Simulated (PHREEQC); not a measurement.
PHREEQC input (ion-association model, phreeqc.dat):

```
SOLUTION 1
  temp 25
  units mol/kgw
  pH 7 charge
  Cl 1.9
  Li 1.9
  B 0.00011
END
```

Output (species under 1e-12 mol/kgw left out):

```
Initial solution 1.

-----------------------------Solution composition------------------------------

	Elements           Molality       Moles

	B                 1.100e-04   1.100e-04
	Cl                1.900e+00   1.900e+00
	Li                1.900e+00   1.900e+00

----------------------------Description of solution----------------------------

                                       pH  =   6.536      Charge balance
                                       pe  =   4.000
    Specific Conductance (µS/cm,  25°C)  = 117619
                        Density (g/cm³)  =   1.04000
                               Volume (L)  =   1.03899
                        Activity of water  =   0.935
                 Ionic strength (mol/kgw)  =   1.900e+00
                       Mass of water (kg)  =   1.000e+00
                 Total alkalinity (eq/kg)  =  -9.547e-19
                       Temperature (°C)  =  25.00
                  Electrical balance (eq)  =   2.845e-16
 Percent error, 100*(Cat-|An|)/(Cat+|An|)  =   0.00
                               Iterations  =   4
                                  Total H  = 1.110128e+02
                                  Total O  = 5.550655e+01

----------------------------Distribution of species----------------------------

                                               Log       Log       Log    mole V
   Species          Molality    Activity  Molality  Activity     Gamma  cm³/mol

   H+              4.004e-07   2.911e-07    -6.397    -6.536    -0.139      0.00
   OH-             6.085e-08   3.253e-08    -7.216    -7.488    -0.272     -0.77
   H2O             5.551e+01   9.354e-01     1.744    -0.029     0.000     18.07
B             1.100e-04
   H3BO3           1.097e-04   1.698e-04    -3.960    -3.770     0.190     39.23
   H2BO3-          3.396e-07   3.358e-07    -6.469    -6.474    -0.005     (0)
Cl            1.900e+00
   Cl-             1.900e+00   1.109e+00     0.279     0.045    -0.234     19.26
Li            1.900e+00
   Li+             1.900e+00   1.229e+00     0.279     0.090    -0.189     -0.30

------------------------------Saturation indices-------------------------------

  Phase               SI** log IAP   log K(298 K,   1 atm)

  H2(g)           -21.12    -24.22   -3.10  H2
  H2O(g)           -1.53     -0.03    1.50  H2O
  O2(g)           -41.10    -43.99   -2.89  O2

**For a gas, SI = log10(fugacity). Fugacity = pressure * phi / 1 atm.
  For ideal gases, phi = 1.
```

No solid was allowed to form. The ionic strength is past about 0.7 mol/kgw, beyond the range of this activity model, so the values are rough. Rows of some solids may be left out of the saturation table. The pe isn't typed and stays at its default of 4, so the indices of metals, sulfur and redox gases mean little.
